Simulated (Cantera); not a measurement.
Input: 1 mol C2H2, 0.038 mol O2, 14 mol N2, 5.4 mol H2, equilibrated at 1.00 bar.

These are equilibrium values from Cantera (NASA tables, ideal gas, pure condensed phases), not measurements of a reactor. Candidate condensed phases: C, C6H6, C7H8, C8H18, H2O; 136 gas species. The numbers say what is thermodynamically allowed, not how fast it happens.

### Question
What share of the C ends up in condensed phases as a function of T (K), at 573, 673, 773, 873, 973, 1073, 1173, 1273?

### Answer
```csv
T (K),C condensed (%),as
573,0.0,-
673,0.0,-
773,29.9,C(graphite)
873,68.1,C(graphite)
973,85.6,C(graphite)
1073,92.0,C(graphite)
1173,94.3,C(graphite)
1273,95.2,C(graphite)
```
